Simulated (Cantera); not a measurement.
Standard-state values (1 bar) from the NASA 1993 polynomials, evaluated with Cantera. Values are per mole of reaction as written; species without (g) are pure solids or liquids, kept so even where they would boil at 1 bar. VN, VO: taken at fixed stoichiometry.

2 VN + VO = 3 V + N2O(g)

```
T (K)    ΔH° (kJ)   ΔS° (J/K)    ΔG° (kJ)     log10 K
-----  ----------  ----------  ----------  ----------
1073   (withheld)  (withheld)  (withheld)  (withheld)
1223        929.6       167.7       724.5      -30.94
1373   (withheld)  (withheld)  (withheld)  (withheld)
1523        922.6       162.6       675.0      -23.15
1673        919.2       160.5       650.7      -20.32
```

Fill in the missing entries.


- 1073, ΔH° (kJ): 933.0
- 1073, ΔS° (J/K): 170.7
- 1073, ΔG° (kJ): 749.9
- 1073, log10 K: -36.50
- 1373, ΔH° (kJ): 926.1
- 1373, ΔS° (J/K): 165.0
- 1373, ΔG° (kJ): 699.5
- 1373, log10 K: -26.61
